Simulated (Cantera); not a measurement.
A Cantera script and its output.

```python
import numpy as np
import cantera as ct

gas = ct.Solution("gri30.yaml")
gas.TPX = 1475, 160000, {'C2H4': 1, 'O2': 3.03, 'N2': 33.3}
reactor = ct.IdealGasConstPressureReactor(gas, energy="on", clone=False)
net = ct.ReactorNet([reactor])
net.rtol, net.atol = 1e-08, 1e-16
show = ['C2H4', 'O2', 'CH4', 'N2O', 'C2H6', 'H2', 'NO']
times = np.geomspace(1e-06, 0.4, 11)

steps = ct.SolutionArray(gas, extra=["t"])
rows = []
print(f"{'t/s':>10s}{'T/K':>9s}{'P/Pa':>11s}" + "".join(f"{s:>11s}" for s in show))
for t in times:
    while net.time < t:
        t_next = net.step()
        steps.append(gas.state, t=t_next)
    rows.append([np.interp(t, steps.t, y) for y in (steps.T, steps.P, *steps(*show).X.T)])
    print(f"{t:10.3e}{rows[-1][0]:9.1f}{rows[-1][1]:11.4g}" + "".join(f"{x:11.3e}" for x in rows[-1][2:]))
rate = np.gradient(steps.T, steps.t)
print("integrator steps:", len(steps.t))
if steps.T.max() > steps.T[0] + 200:
    print(f"time of steepest temperature rise: {steps.t[rate.argmax()]:.4e} s")
gas.TPX = 1475, 160000, {'C2H4': 1, 'O2': 3.03, 'N2': 33.3}
gas.equilibrate("HP")
print(f"equilibrium (HP): T = {gas.T:.1f} K  " + "  ".join(f"{s} {gas[s].X[0]:.3e}" for s in show))
```

It prints:

```
       t/s      T/K       P/Pa       C2H4         O2        CH4        N2O       C2H6         H2         NO
 1.000e-06   1475.0    1.6e+05  2.679e-02  8.117e-02  3.324e-13  1.797e-14  5.947e-19  2.152e-07  6.615e-19
 3.633e-06   1475.0    1.6e+05  2.679e-02  8.117e-02  2.355e-11  7.009e-14  2.755e-16  7.842e-07  1.695e-17
 1.320e-05   1475.0    1.6e+05  2.678e-02  8.117e-02  4.705e-09  9.593e-13  3.217e-12  3.104e-06  1.661e-15
 4.793e-05   1759.6    1.6e+05  3.044e-03  4.599e-02  4.936e-04  2.730e-08  8.476e-06  1.328e-02  8.916e-07
 1.741e-04   2083.5    1.6e+05  1.866e-24  1.322e-02  3.327e-16  1.815e-07  8.698e-30  6.032e-03  5.460e-05
 6.325e-04   2229.5    1.6e+05  8.916e-26  9.000e-03  3.118e-17  2.089e-07  9.596e-32  3.516e-03  1.357e-04
 2.297e-03   2308.8    1.6e+05  6.735e-27  5.765e-03  1.001e-17  2.010e-07  3.630e-33  1.964e-03  2.862e-04
 8.345e-03   2331.7    1.6e+05  3.697e-27  4.555e-03  7.647e-18  1.791e-07  1.272e-33  1.508e-03  5.778e-04
 3.031e-02   2330.2    1.6e+05  4.752e-27  4.246e-03  8.156e-18  1.765e-07  1.314e-33  1.519e-03  1.289e-03
 1.101e-01   2327.0    1.6e+05  5.382e-27  3.903e-03  9.008e-18  1.771e-07  1.551e-33  1.557e-03  2.219e-03
 4.000e-01   2326.4    1.6e+05  5.506e-27  3.842e-03  9.173e-18  1.774e-07  1.599e-33  1.565e-03  2.384e-03
integrator steps: 1716
time of steepest temperature rise: 4.9467e-05 s
equilibrium (HP): T = 2326.4 K  C2H4 6.136e-27  O2 3.842e-03  CH4 1.196e-17  N2O 1.774e-07  C2H6 2.395e-33  H2 1.565e-03  NO 2.384e-03
```

Computed with Cantera and GRI-Mech 3.0 (53 species, 325 reactions). GRI-Mech 3.0 was tuned for natural gas; its chemistry of ethylene as a main component is partial and can be far from experiment.
